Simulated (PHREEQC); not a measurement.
Consider water at 25 °C with 0.018 mol/kgw NH4HF2, 0.000935 mol/kgw H2SiF6 and 0.066 mol/kgw H2SO4. Closed to the air; pH follows from the charge balance.

Model: ion-association model, phreeqc.dat, run in PHREEQC.

**Question.** Give the saturation index SI = log(IAP/K) of Chalcedony (SiO2), Quartz (SiO2), SiO2(a) (SiO2), before anything precipitates. Which could form?

**Answer.** Chalcedony -4.87; Quartz -4.44; SiO2(a) -5.71. All of them are undersaturated. (pH 1.24.)

SiF6-2 is the database's only silicon fluoride.

A positive SI says that a solid can form, not how fast.
